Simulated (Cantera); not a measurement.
Charge: 1 mol AlN, a varied amount of F₂, 15 mol H₂, at 1600 K and 0.133 bar.

Equilibrium computed with Cantera from the NASA thermochemical tables; the gas is ideal and each condensed phase is pure. Candidate condensed phases: Al, AlF₃, AlN; 29 gas species. Rates play no part.

Q: Which condensed phases are stable at each of these points (n(F₂) (mol)): 1.2, 1.5, 1.7, 2.1, 2.5, 3, 3.6, 4.3, 5.1, 6.2, 7.4, 8.8?

A: 
| n(F₂) (mol) | condensed phases | Al condensed (%) |
|---|---|---|
| 1.2 | AlN(s) | 1.3 |
| 1.5 | gas only | 0.0 |
| 1.7 | gas only | 0.0 |
| 2.1 | gas only | 0.0 |
| 2.5 | gas only | 0.0 |
| 3 | gas only | 0.0 |
| 3.6 | gas only | 0.0 |
| 4.3 | gas only | 0.0 |
| 5.1 | gas only | 0.0 |
| 6.2 | gas only | 0.0 |
| 7.4 | gas only | 0.0 |
| 8.8 | gas only | 0.0 |

At 1.2 mol F₂ the condensed part is AlN(s). From 1.5 mol F₂ to 8.8 mol F₂ nothing is condensed.
